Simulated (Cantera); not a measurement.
Predominance diagram of Fe at 1500 K against the partial pressures of O₂ and S₂ (log10, bar). Standard-state values (1 bar) from the NASA 1993 polynomials, evaluated with Cantera. Candidates: Fe(γ), FeO(s), FeS(l), Fe₂O₃(s), Fe₃O₄(s). Only these pure phases compete in this equilibrium. FeO, FeS: taken at fixed stoichiometry.

```
log p(S₂) \ log p(O₂)
        columns: -15, -13.8, -12.5, -11.3, -10.1, -8.8, -7.6, -6.4, -5.2, -3.9, -2.7, -1.5, -0.2, 1
      0  A A A A A A B B B B B B B B
   -1.4  A A A A A C D B B B B B B B
   -2.7  A A A A C C D B B B B B B B
   -4.1  A A A C C C D D B B B B B B
   -5.5  E E E C C C D D D B B B B B
   -6.8  E E E C C C D D D B B B B B
   -8.2  E E E C C C D D D D B B B B
   -9.5  E E E C C C D D D D B B B B
  -10.9  E E E C C C D D D D D B B B
  -12.3  E E E C C C D D D D D B B B
  -13.6  E E E C C C D D D D D F B B
    -15  E E E C C C D D D D D F B B
```

A: FeS(l); B: out of reach (another gas would pass 10 bar, or a non-metal would condense); C: FeO(s); D: Fe₃O₄(s); E: Fe(γ); F: Fe₂O₃(s).
